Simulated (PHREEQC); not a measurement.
Dissolve 140 mmol/kgw NaH2PO4, 36 mmol/kgw NH3 and 27 mmol/kgw NaCl at 25 °C. It is in equilibrium with CO2 at log p = -2 (atm). Otherwise closed; pH follows from the charge balance.

Computed with PHREEQC (ion-association model, phreeqc.dat).

Precipitation was switched off in this run.

### Question
What pH, ionic strength, density does the model give?

### Answer
pH 6.29; ionic strength 0.233 mol/kgw; density 1.011 g/cm³.

### Question
In which forms is Na present?

### Answer
Na+ 98 %, NaHPO4- 1.8 % of the Na.

Species that the database lacks are ignored.
